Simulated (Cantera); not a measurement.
What does this Cantera script print?

```python
import numpy as np
import cantera as ct

gas = ct.Solution("gri30.yaml")
gas.TPX = 1025, 101325, {'C2H6': 0.016, 'O2': 0.045, 'N2': 1}
reactor = ct.IdealGasConstPressureReactor(gas, energy="off", clone=False)
net = ct.ReactorNet([reactor])
net.rtol, net.atol = 1e-08, 1e-18
show = ['C2H6', 'O2', 'H2O', 'OH', 'H2O2', 'HO2']
times = np.geomspace(1e-06, 40, 11)

steps = ct.SolutionArray(gas, extra=["t"])
rows = []
print(f"{'t/s':>10s}{'T/K':>9s}{'P/Pa':>11s}" + "".join(f"{s:>11s}" for s in show))
for t in times:
    while net.time < t:
        t_next = net.step()
        steps.append(gas.state, t=t_next)
    rows.append([np.interp(t, steps.t, y) for y in (steps.T, steps.P, *steps(*show).X.T)])
    print(f"{t:10.3e}{rows[-1][0]:9.1f}{rows[-1][1]:11.4g}" + "".join(f"{x:11.3e}" for x in rows[-1][2:]))
rate = np.gradient(steps.T, steps.t)
print("integrator steps:", len(steps.t))
if steps.T.max() > steps.T[0] + 200:
    print(f"time of steepest temperature rise: {steps.t[rate.argmax()]:.4e} s")
gas.TPX = 1025, 101325, {'C2H6': 0.016, 'O2': 0.045, 'N2': 1}
gas.equilibrate("TP")
print(f"equilibrium (TP): T = {gas.T:.1f} K  " + "  ".join(f"{s} {gas[s].X[0]:.3e}" for s in show))
```

Result:

```
       t/s      T/K       P/Pa       C2H6         O2        H2O         OH       H2O2        HO2
 1.000e-06   1025.0  1.013e+05  1.508e-02  4.241e-02  7.486e-16  2.079e-15  2.514e-29  2.693e-15
 5.757e-06   1025.0  1.013e+05  1.508e-02  4.241e-02  6.890e-14  2.777e-14  8.884e-25  2.332e-13
 3.314e-05   1025.0  1.013e+05  1.508e-02  4.241e-02  3.198e-12  2.079e-13  5.779e-20  2.486e-11
 1.908e-04   1025.0  1.013e+05  1.508e-02  4.241e-02  1.262e-10  1.330e-12  1.302e-15  1.446e-09
 1.099e-03   1025.0  1.013e+05  1.508e-02  4.241e-02  3.594e-09  5.984e-12  6.586e-12  4.023e-08
 6.325e-03   1025.0  1.013e+05  1.508e-02  4.241e-02  8.184e-08  2.321e-11  5.315e-09  4.628e-07
 3.641e-02   1025.0  1.013e+05  1.507e-02  4.241e-02  3.260e-06  2.186e-10  4.033e-07  2.420e-06
 2.096e-01   1025.0  1.013e+05  1.471e-02  4.223e-02  2.996e-04  4.106e-09  9.496e-06  1.069e-05
 1.207e+00   1025.0  1.013e+05  1.941e-07  1.614e-04  4.111e-02  2.406e-08  2.564e-09  1.175e-07
 6.948e+00   1025.0  1.013e+05  3.096e-08  1.338e-05  4.012e-02  1.851e-09  7.894e-11  3.851e-09
 4.000e+01   1025.0  1.013e+05  9.539e-09  1.592e-06  3.940e-02  2.517e-10  2.363e-12  9.954e-11
integrator steps: 3108
equilibrium (TP): T = 1025.0 K  C2H6 1.734e-18  O2 1.861e-19  H2O 3.131e-02  OH 3.179e-12  H2O2 5.233e-20  HO2 2.230e-23
```

Computed with Cantera and GRI-Mech 3.0 (53 species, 325 reactions). The temperature is held fixed by assumption; the heat of reaction is taken as removed at once.
